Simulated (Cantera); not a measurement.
Stirred combustor or abatement burner

A perfectly stirred reactor is fed with CH4 : O2 : N2 = 1 : 1.25 : 4.7 (molar parts), at 8.60 bar; it is adiabatic with a 573 K inlet, and is followed from long to short residence time, starting on the burning branch (τ in s: 0.066, 0.024, 0.0088, 0.0032, 0.0012, 0.00042, 0.00015, 5.5e-05, 2e-05).

Model: GRI-Mech 3.0 (53 species, 325 reactions), integrated in Cantera.

| τ (s) | T (K) | x CH4 | x O2 | x H2O2 | x NO | x CH2O | x H2O |
|---|---|---|---|---|---|---|---|
| 0.066 | 2037 | 0.00149 | 7.48e-5 | 3.99e-9 | 2.02e-5 | 1.96e-6 | 0.163 |
| 0.024 | 2043 | 0.00266 | 0.000192 | 1.01e-8 | 1.96e-5 | 4.23e-6 | 0.166 |
| 0.0088 | 2050 | 0.00421 | 0.000480 | 2.57e-8 | 1.62e-5 | 8.82e-6 | 0.169 |
| 0.0032 | 2054 | 0.00610 | 0.00118 | 6.59e-8 | 1.23e-5 | 1.83e-5 | 0.173 |
| 0.0012 | 2047 | 0.00836 | 0.00278 | 1.67e-7 | 8.38e-6 | 3.76e-5 | 0.176 |
| 0.00042 | 2013 | 0.0120 | 0.00721 | 4.83e-7 | 4.07e-6 | 8.61e-5 | 0.177 |
| 0.00015 | 573 | 0.144 | 0.180 | <1e-12 | <1e-12 | <1e-12 | <1e-12 |
| 5.5e-5 | 573 | 0.144 | 0.180 | <1e-12 | <1e-12 | <1e-12 | <1e-12 |
| 2.0e-5 | 573 | 0.144 | 0.180 | <1e-12 | <1e-12 | <1e-12 | <1e-12 |
x: mole fraction; the columns are a selection and need not sum to one.
